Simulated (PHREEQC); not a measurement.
Part of a PHREEQC output (ion-association model, wateq4f.dat) (species under 1e-09 mol/kgw left out):

```
Initial solution 1.

-----------------------------Solution composition------------------------------

	Elements           Molality       Moles

	As(5)             8.800e-04   8.800e-04
	Fe(2)             3.000e-02   3.000e-02
	Na                8.400e-03   8.400e-03
	S(6)              3.650e-02   3.650e-02

----------------------------Description of solution----------------------------

                                       pH  =   2.637      Charge balance
                                       pe  =   4.000
                        Activity of water  =   0.999
                 Ionic strength (mol/kgw)  =   9.031e-02
                       Mass of water (kg)  =   1.000e+00
                 Total alkalinity (eq/kg)  =  -5.480e-03
                       Temperature (°C)  =  20.00
                  Electrical balance (eq)  =  -7.513e-14
 Percent error, 100*(Cat-|An|)/(Cat+|An|)  =  -0.00
                               Iterations  =   9
                                  Total H  = 1.110197e+02
                                  Total O  = 5.565574e+01

----------------------------Distribution of species----------------------------

                                               Log       Log       Log    mole V
   Species          Molality    Activity  Molality  Activity     Gamma  cm³/mol

   H+              2.778e-03   2.308e-03    -2.556    -2.637    -0.081      0.00
   H2O             5.551e+01   9.989e-01     1.744    -0.000     0.000     18.05
As(5)         8.800e-04
   H2AsO4-         6.573e-04   5.183e-04    -3.182    -3.285    -0.103     (0)
   H3AsO4          2.227e-04   2.273e-04    -3.652    -3.643     0.009     (0)
   HAsO4-2         3.931e-08   1.520e-08    -7.406    -7.818    -0.413     (0)
Fe(2)         3.000e-02
   Fe+2            1.884e-02   7.816e-03    -1.725    -2.107    -0.382     (0)
   FeSO4           1.095e-02   1.118e-02    -1.961    -1.952     0.009     (0)
   FeHSO4+         2.120e-04   1.672e-04    -3.674    -3.777    -0.103     (0)
Na            8.400e-03
   Na+             8.057e-03   6.367e-03    -2.094    -2.196    -0.102     (0)
   NaSO4-          3.426e-04   2.726e-04    -3.465    -3.564    -0.099     (0)
S(6)          3.650e-02
   SO4-2           2.273e-02   8.824e-03    -1.643    -2.054    -0.411     (0)
   FeSO4           1.095e-02   1.118e-02    -1.961    -1.952     0.009     (0)
   HSO4-           2.267e-03   1.779e-03    -2.644    -2.750    -0.105     (0)
   NaSO4-          3.426e-04   2.726e-04    -3.465    -3.564    -0.099     (0)
   FeHSO4+         2.120e-04   1.672e-04    -3.674    -3.777    -0.103     (0)

------------------------------Saturation indices-------------------------------

  Phase               SI** log IAP   log K(293 K,   1 atm)

  As2O5(cr)       -15.61     -7.29    8.32  As2O5
  H2(g)           -13.27    -16.40   -3.13  H2
  H2O(g)           -1.64     -0.00    1.64  H2O
  Melanterite      -1.89     -4.16   -2.27  FeSO4:7H2O
  Mirabilite       -5.10     -6.45   -1.35  Na2SO4:10H2O
  O2(g)           -58.36    -61.22   -2.85  O2
  Thenardite       -6.27     -6.45   -0.17  Na2SO4

**For a gas, SI = log10(fugacity). Fugacity = pressure * phi / 1 atm.
  For ideal gases, phi = 1.
```

Problem. What share of the As does its main species hold, and what mean charge does dissolved As carry?

Solution. H2AsO4- holds 75 % of the As; over all its species the charge per As is -0.75.

This is a speciation only: nothing precipitates in the calculation. Complexes and solids missing from the database can't appear. Rows of some solids may be left out of the saturation table. The pe isn't typed and stays at its default of 4, so the indices of metals, sulfur and redox gases mean little.
